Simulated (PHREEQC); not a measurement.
Part of a PHREEQC output (ion-association model, wateq4f.dat) (species under 1e-09 mol/kgw left out):

```
Initial solution 1.

-----------------------------Solution composition------------------------------

	Elements           Molality       Moles

	Cl                4.700e-05   4.700e-05
	Mg                1.400e-02   1.400e-02
	Na                4.700e-05   4.700e-05
	Ni                1.600e-02   1.600e-02
	S(6)              7.900e-02   7.900e-02

----------------------------Description of solution----------------------------

                                       pH  =   1.519      Charge balance
                                       pe  =   4.000
                        Activity of water  =   0.998
                 Ionic strength (mol/kgw)  =   1.066e-01
                       Mass of water (kg)  =   1.000e+00
                 Total alkalinity (eq/kg)  =  -9.800e-02
                       Temperature (°C)  =  90.00
                  Electrical balance (eq)  =  -3.469e-17
 Percent error, 100*(Cat-|An|)/(Cat+|An|)  =  -0.00
                               Iterations  =   9
                                  Total H  = 1.111104e+02
                                  Total O  = 5.582222e+01

----------------------------Distribution of species----------------------------

                                               Log       Log       Log    mole V
   Species          Molality    Activity  Molality  Activity     Gamma  cm³/mol

   H+              3.769e-02   3.025e-02    -1.424    -1.519    -0.096      0.00
   H2O             5.551e+01   9.977e-01     1.744    -0.001     0.000     18.66
Cl            4.700e-05
   Cl-             4.655e-05   3.403e-05    -4.332    -4.468    -0.136     (0)
   NiCl+           4.548e-07   3.408e-07    -6.342    -6.467    -0.125     (0)
Mg            1.400e-02
   Mg+2            7.409e-03   2.610e-03    -2.130    -2.583    -0.453     (0)
   MgSO4           6.591e-03   6.755e-03    -2.181    -2.170     0.011     (0)
Na            4.700e-05
   Na+             4.610e-05   3.463e-05    -4.336    -4.461    -0.124     (0)
   NaSO4-          8.951e-07   6.799e-07    -6.048    -6.168    -0.119     (0)
Ni            1.600e-02
   Ni+2            1.265e-02   3.987e-03    -1.898    -2.399    -0.501     (0)
   NiSO4           3.353e-03   3.436e-03    -2.475    -2.464     0.011     (0)
   Ni(SO4)2-2      1.033e-06   3.256e-07    -5.986    -6.487    -0.501     (0)
   NiCl+           4.548e-07   3.408e-07    -6.342    -6.467    -0.125     (0)
   NiOH+           1.032e-09   7.734e-10    -8.986    -9.112    -0.125     (0)
S(6)          7.900e-02
   HSO4-           6.031e-02   4.498e-02    -1.220    -1.347    -0.127     (0)
   SO4-2           8.744e-03   2.793e-03    -2.058    -2.554    -0.496     (0)
   MgSO4           6.591e-03   6.755e-03    -2.181    -2.170     0.011     (0)
   NiSO4           3.353e-03   3.436e-03    -2.475    -2.464     0.011     (0)
   Ni(SO4)2-2      1.033e-06   3.256e-07    -5.986    -6.487    -0.501     (0)
   NaSO4-          8.951e-07   6.799e-07    -6.048    -6.168    -0.119     (0)

------------------------------Saturation indices-------------------------------

  Phase               SI** log IAP   log K(363 K,   1 atm)

  Brucite         -12.83      0.45   13.28  Mg(OH)2
  Bunsenite        -8.67      0.64    9.31  NiO
  Epsomite         -3.37     -5.14   -1.77  MgSO4:7H2O
  H2(g)           -11.04    -14.42   -3.38  H2
  H2O(g)           -0.13     -0.00    0.13  H2O
  Halite          -10.63     -8.93    1.70  NaCl
  Mirabilite      -12.86    -11.49    1.38  Na2SO4:10H2O
  Morenosite       -2.99     -4.96   -1.97  NiSO4:7H2O
  Ni(OH)2         -14.16      0.64   14.79  Ni(OH)2
  Ni4(OH)6SO4     -35.04     -3.04   32.00  Ni4(OH)6SO4
  O2(g)           -43.21    -46.32   -3.11  O2
  Retgersite       -3.06     -4.96   -1.90  NiSO4:6H2O
  Thenardite      -11.22    -11.48   -0.25  Na2SO4

**For a gas, SI = log10(fugacity). Fugacity = pressure * phi / 1 atm.
  For ideal gases, phi = 1.
```

### Question
What share of the S does its main species hold, and what mean charge does dissolved S carry?

### Answer
HSO4- holds 76 % of the S; over all its species the charge per S is -0.98.

Precipitation was switched off in this run. Species that the database lacks are ignored. Away from 25 °C the constants follow the database's enthalpies or fits; those with neither stay at their 25 °C values. Rows of some solids may be left out of the saturation table. The pe isn't typed and stays at its default of 4, so the indices of metals, sulfur and redox gases mean little. Solids whose constants lack an enthalpy keep their 25 °C log K in the table.
